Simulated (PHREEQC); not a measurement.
Part of a PHREEQC output (ion-association model, phreeqc.dat) (species under 1e-09 mol/kgw left out):

```
Initial solution 1.

-----------------------------Solution composition------------------------------

	Elements           Molality       Moles

	K                 5.500e-03   5.500e-03
	Si                1.300e-06   1.300e-06

----------------------------Description of solution----------------------------

                                       pH  =  10.390      Charge balance
                                       pe  =   4.000
    Specific Conductance (µS/cm,  75°C)  = 3316
                        Density (g/cm³)  =   0.97511
                               Volume (L)  =   1.02584
                        Activity of water  =   1.000
                 Ionic strength (mol/kgw)  =   5.500e-03
                       Mass of water (kg)  =   1.000e+00
                 Total alkalinity (eq/kg)  =   5.500e-03
                       Temperature (°C)  =  75.00
                  Electrical balance (eq)  =  -1.475e-17
 Percent error, 100*(Cat-|An|)/(Cat+|An|)  =  -0.00
                               Iterations  =  10
                                  Total H  = 1.110179e+02
                                  Total O  = 5.551172e+01

----------------------------Distribution of species----------------------------

                                               Log       Log       Log    mole V
   Species          Molality    Activity  Molality  Activity     Gamma  cm³/mol

   OH-             5.499e-03   5.032e-03    -2.260    -2.298    -0.038     -4.37
   H2O             5.551e+01   9.998e-01     1.744    -0.000     0.000     18.48
K             5.500e-03
   K+              5.500e-03   5.034e-03    -2.260    -2.298    -0.038      9.94
Si            1.300e-06
   H3SiO4-         1.188e-06   1.089e-06    -5.925    -5.963    -0.038     27.60
   H4SiO4          8.291e-08   8.302e-08    -7.081    -7.081     0.001     49.53
   H2SiO4-2        2.883e-08   2.053e-08    -7.540    -7.688    -0.148     (0)

------------------------------Saturation indices-------------------------------

  Phase               SI** log IAP   log K(348 K,   1 atm)

  Chalcedony       -4.03     -7.08   -3.05  SiO2
  H2(g)           -28.98    -32.11   -3.13  H2
  H2O(g)           -0.42     -0.00    0.42  H2O
  O2(g)           -11.23    -14.33   -3.10  O2
  Quartz           -3.73     -7.08   -3.35  SiO2
  SiO2(a)          -4.72     -7.08   -2.36  SiO2

**For a gas, SI = log10(fugacity). Fugacity = pressure * phi / 1 atm.
  For ideal gases, phi = 1.
```

What share of the Si does its main species hold, and what mean charge does dissolved Si carry?

H3SiO4- holds 91 % of the Si; over all its species the charge per Si is -0.96.

No solid was allowed to form. Constants without temperature data keep their 25 °C values here. Rows of some solids may be left out of the saturation table. The pe isn't typed and stays at its default of 4, so the indices of metals, sulfur and redox gases mean little. Solids whose constants lack an enthalpy keep their 25 °C log K in the table.
